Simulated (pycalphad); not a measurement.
## Phase fields of B-N as a text map

CALPHAD calculation (pycalphad, COST 507 light-alloy database (1999)), 1 atm. These are 1990s assessments: newer ones move some temperatures and phases. Kinetics are ignored, which matters at the lower temperatures.

Columns run from 0.2 at.% N, then 2 to 98 at.% in steps of 2, to 99.8 at.%; rows are temperatures in K.

```
 3700 aaaaaaaaaaaaaaaaaaaaaaaaaaaaaaaaaaaaaaaaaaaaaaabbbb
 3593 aaaaaaaaaaaaaaaaaaaaaaaaaaaaaaaaaaaaaaaaaaaaaaaabbb
 3487 aaaaaaaaaaaaaaaaaaaaaaaaaaaaaaaaaaaaaaaaaaaaaaaaabb
 3380 aaaaaaaaaaaaaaaaaaaaaaaaaaaaaaaaaaaaaaaaaaaaaaaaaab
 3273 aaaaaaaaaaaaaaaaaaaaaaaaaaaaaaaaaaaaaaaaaaaaaaaaaab
 3167 aaaaaaaaaaaaaaaaaaaaaaaaaaaaaaaaaaaaaaaaaaaaaaaaaab
 3060 aaaaaaaaaaaaaaaaaaaaaaaaaaaaaaaaaaaaaaaaaaaaaaaaaab
 2953 aaaaaaaaaaaaaaaaaaaaaaaaaaaaaaaaaaaaaaaaaaaaaaaaaaa
 2847 aaaaaaaaaaaaaaaaaaaaaaaaaaaaaaaaaaaaaaaaaaaaaaaaaaa
 2740 aaaaaaaaaaaaaaaaaaaaaaaaaaaaaaaaaaaaaaaaaaaaaaaaaaa
 2633 ccccccccccccccccccccccccc?ddddddddddddddddddddddddd
 2527 ccccccccccccccccccccccccc?ddddddddddddddddddddddddd
 2420 ccccccccccccccccccccccccc?ddddddddddddddddddddddddd
 2313 eeeeeeeeeeeeeeeeeeeeeeeee?ddddddddddddddddddddddddd
 2207 eeeeeeeeeeeeeeeeeeeeeeeee?ddddddddddddddddddddddddd
 2100 eeeeeeeeeeeeeeeeeeeeeeeee?ddddddddddddddddddddddddd
 1993 eeeeeeeeeeeeeeeeeeeeeeeee?ddddddddddddddddddddddddd
 1887 eeeeeeeeeeeeeeeeeeeeeeeee?ddddddddddddddddddddddddd
 1780 eeeeeeeeeeeeeeeeeeeeeeeee?ddddddddddddddddddddddddd
 1673 eeeeeeeeeeeeeeeeeeeeeeeee?ddddddddddddddddddddddddd
 1567 eeeeeeeeeeeeeeeeeeeeeeeee?ddddddddddddddddddddddddd
 1460 eeeeeeeeeeeeeeeeeeeeeeeee?ddddddddddddddddddddddddd
 1353 eeeeeeeeeeeeeeeeeeeeeeeeefddddddddddddddddddddddddd
 1247 eeeeeeeeeeeeeeeeeeeeeeeeefddddddddddddddddddddddddd
 1140 eeeeeeeeeeeeeeeeeeeeeeeeefddddddddddddddddddddddddd
 1033 eeeeeeeeeeeeeeeeeeeeeeeeefddddddddddddddddddddddddd
  927 eeeeeeeeeeeeeeeeeeeeeeeeefddddddddddddddddddddddddd
  820 eeeeeeeeeeeeeeeeeeeeeeeeefddddddddddddddddddddddddd
  713 eeeeeeeeeeeeeeeeeeeeeeeeefddddddddddddddddddddddddd
  607 eeeeeeeeeeeeeeeeeeeeeeeeefddddddddddddddddddddddddd
  500 eeeeeeeeeeeeeeeeeeeeeeeeefddddddddddddddddddddddddd
```

Key: a = gas + liquid; b = gas; c = BN_HP4 + liquid; d = BN_HP4 + gas; e = β-boron + BN_HP4; f = BN_HP4.

Database names, with the compositions (at.%) that they take in these runs: BN_HP4: B 50 N 50.
